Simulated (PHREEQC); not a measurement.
Part of a PHREEQC output (ion-association model, wateq4f.dat) (species under 1e-09 mol/kgw left out):

```
Initial solution 1.

-----------------------------Solution composition------------------------------

	Elements           Molality       Moles

	K                 2.190e-02   2.190e-02
	P                 7.300e-03   7.300e-03
	Tma               1.500e-03   1.500e-03

----------------------------Description of solution----------------------------

                                       pH  =  11.717      Charge balance
                                       pe  =   4.000
                        Activity of water  =   0.999
                 Ionic strength (mol/kgw)  =   3.560e-02
                       Mass of water (kg)  =   1.000e+00
                 Total alkalinity (eq/kg)  =   1.610e-02
                       Temperature (°C)  =  25.00
                  Electrical balance (eq)  =  -1.365e-10
 Percent error, 100*(Cat-|An|)/(Cat+|An|)  =  -0.00
                               Iterations  =   9
                                  Total H  = 1.110234e+02
                                  Total O  = 5.554167e+01

----------------------------Distribution of species----------------------------

                                               Log       Log       Log    mole V
   Species          Molality    Activity  Molality  Activity     Gamma  cm³/mol

   OH-             6.253e-03   5.212e-03    -2.204    -2.283    -0.079     (0)
   H2O             5.551e+01   9.994e-01     1.744    -0.000     0.000     18.07
K             2.190e-02
   K+              2.180e-02   1.819e-02    -1.662    -1.740    -0.079     (0)
   KHPO4-          9.909e-05   8.393e-05    -4.004    -4.076    -0.072     (0)
P             7.300e-03
   HPO4-2          4.654e-03   2.366e-03    -2.332    -2.626    -0.294     (0)
   PO4-3           2.547e-03   5.557e-04    -2.594    -3.255    -0.661     (0)
   KHPO4-          9.909e-05   8.393e-05    -4.004    -4.076    -0.072     (0)
   H2PO4-          8.635e-08   7.314e-08    -7.064    -7.136    -0.072     (0)
Tma           1.500e-03
   Tma+            1.500e-03   1.256e-03    -2.824    -2.901    -0.077     (0)

------------------------------Saturation indices-------------------------------

  Phase               SI** log IAP   log K(298 K,   1 atm)

  H2(g)           -31.43    -34.58   -3.15  H2
  H2O(g)           -1.51     -0.00    1.51  H2O
  O2(g)           -20.32    -23.21   -2.89  O2

**For a gas, SI = log10(fugacity). Fugacity = pressure * phi / 1 atm.
  For ideal gases, phi = 1.
```

Task: What share of the P does its main species hold, and what mean charge does dissolved P carry?

Result: HPO4-2 holds 64 % of the P; over all its species the charge per P is -2.34.

This is a speciation only: nothing precipitates in the calculation. Complexes and solids missing from the database can't appear. (CH3)4N+ isn't in the database: it is added as a free cation with an ion size of 4 Å. H3PO4, which wateq4f.dat lacks, is added to it with the constant of phreeqc.dat. Rows of some solids may be left out of the saturation table. The pe isn't typed and stays at its default of 4, so the indices of metals, sulfur and redox gases mean little.
